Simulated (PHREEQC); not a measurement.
Part of a PHREEQC output (ion-association model, phreeqc.dat) (species under 1e-09 mol/kgw left out):

```
Initial solution 1.

-----------------------------Solution composition------------------------------

	Elements           Molality       Moles

	Cl                8.200e-03   8.200e-03
	Na                3.300e-04   3.300e-04
	S(6)              1.500e-02   1.500e-02
	Zn                1.500e-02   1.500e-02

----------------------------Description of solution----------------------------

                                       pH  =   2.276      Charge balance
                                       pe  =   4.000
    Specific Conductance (µS/cm,   5°C)  = 2606
                        Density (g/cm³)  =   1.00255
                               Volume (L)  =   1.00018
                        Activity of water  =   0.999
                 Ionic strength (mol/kgw)  =   4.699e-02
                       Mass of water (kg)  =   1.000e+00
                 Total alkalinity (eq/kg)  =  -7.870e-03
                       Temperature (°C)  =   5.00
                  Electrical balance (eq)  =   2.887e-12
 Percent error, 100*(Cat-|An|)/(Cat+|An|)  =   0.00
                               Iterations  =  10
                                  Total H  = 1.110203e+02
                                  Total O  = 5.556622e+01

----------------------------Distribution of species----------------------------

                                               Log       Log       Log    mole V
   Species          Molality    Activity  Molality  Activity     Gamma  cm³/mol

   H+              6.163e-03   5.300e-03    -2.210    -2.276    -0.066      0.00
   H2O             5.551e+01   9.993e-01     1.744    -0.000     0.000     18.02
Cl            8.200e-03
   Cl-             8.156e-03   6.714e-03    -2.089    -2.173    -0.084     17.11
   ZnCl+           4.322e-05   3.565e-05    -4.364    -4.448    -0.084    -41.40
   ZnCl2           2.275e-07   2.300e-07    -6.643    -6.638     0.005    156.63
   ZnCl3-          1.847e-09   1.523e-09    -8.734    -8.817    -0.084     13.89
Na            3.300e-04
   Na+             3.242e-04   2.701e-04    -3.489    -3.568    -0.079     -2.67
   NaSO4-          5.778e-06   4.833e-06    -5.238    -5.316    -0.078     15.39
S(6)          1.500e-02
   SO4-2           8.520e-03   4.090e-03    -2.070    -2.388    -0.319     10.86
   ZnSO4           4.084e-03   4.128e-03    -2.389    -2.384     0.005     26.19
   HSO4-           1.707e-03   1.417e-03    -2.768    -2.849    -0.081     38.34
   Zn(SO4)2-2      3.416e-04   1.619e-04    -3.466    -3.791    -0.324    -35.49
   NaSO4-          5.778e-06   4.833e-06    -5.238    -5.316    -0.078     15.39
Zn            1.500e-02
   Zn+2            1.053e-02   5.078e-03    -1.978    -2.294    -0.317    -23.33
   ZnSO4           4.084e-03   4.128e-03    -2.389    -2.384     0.005     26.19
   Zn(SO4)2-2      3.416e-04   1.619e-04    -3.466    -3.791    -0.324    -35.49
   ZnCl+           4.322e-05   3.565e-05    -4.364    -4.448    -0.084    -41.40
   ZnCl2           2.275e-07   2.300e-07    -6.643    -6.638     0.005    156.63
   ZnCl3-          1.847e-09   1.523e-09    -8.734    -8.817    -0.084     13.89

------------------------------Saturation indices-------------------------------

  Phase               SI** log IAP   log K(278 K,   1 atm)

  H2(g)           -12.57    -15.61   -3.03  H2
  H2O(g)           -2.06     -0.00    2.06  H2O
  Halite           -7.29     -5.74    1.55  NaCl
  O2(g)           -65.37    -68.08   -2.71  O2
  Zn(OH)2(e)       -9.24      2.26   11.50  Zn(OH)2

**For a gas, SI = log10(fugacity). Fugacity = pressure * phi / 1 atm.
  For ideal gases, phi = 1.
```

Question: What share of the S does its main species hold, and what mean charge does dissolved S carry?

Answer: SO4-2 holds 57 % of the S; over all its species the charge per S is -1.30.

This is a speciation only: nothing precipitates in the calculation. Complexes and solids missing from the database can't appear. At this temperature some constants are extrapolated from 25 °C, and those without enthalpy data are left unchanged. Rows of some solids may be left out of the saturation table. The pe isn't typed and stays at its default of 4, so the indices of metals, sulfur and redox gases mean little. Solids whose constants lack an enthalpy keep their 25 °C log K in the table.
